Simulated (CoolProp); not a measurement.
The fluid at 293.15 K and 0.265 MPa flows at 1.9 m/s in a round tube of 25 mm bore and 0.25 µm roughness, fully developed (64/Re and Nu = 3.66 if laminar; Colebrook and Gnielinski if turbulent). The same conditions are run with several fluids, on thermodynamics alone (safety and materials aside).

Computed with CoolProp (reference Helmholtz-energy equation of state of each fluid (cyclopentane: Gedanitz 2015; n-dodecane: Lemmon 2004; m-xylene: Zhou 2012; R245fa: Akasaka 2015; benzene: Thol 2012)).

Q: Rank cyclopentane, n-dodecane, m-xylene, R245fa, benzene by Reynolds number, highest first.

A: R245fa (153000), cyclopentane (109000), m-xylene (66400), benzene (64500), n-dodecane (23900)

```json
[
 {"fluid": "cyclopentane", "Darcy friction factor": "0.0177", "pressure drop (Pa/m)": "954", "heat-transfer coefficient (W/(m² K))": "2730", "mass flow (kg/h)": "2500"},
 {"fluid": "n-dodecane", "Darcy friction factor": "0.0248", "pressure drop (Pa/m)": "1340", "heat-transfer coefficient (W/(m² K))": "1510", "mass flow (kg/h)": "2520"},
 {"fluid": "m-xylene", "Darcy friction factor": "0.0197", "pressure drop (Pa/m)": "1230", "heat-transfer coefficient (W/(m² K))": "2340", "mass flow (kg/h)": "2900"},
 {"fluid": "R245fa", "Darcy friction factor": "0.0166", "pressure drop (Pa/m)": "1620", "heat-transfer coefficient (W/(m² K))": "3000", "mass flow (kg/h)": "4540"},
 {"fluid": "benzene", "Darcy friction factor": "0.0198", "pressure drop (Pa/m)": "1260", "heat-transfer coefficient (W/(m² K))": "2460", "mass flow (kg/h)": "2950"}
]
```

Transport values come from each fluid's own correlations; those of cyclopentane, R245fa are estimates that may be off by 10 % or more.
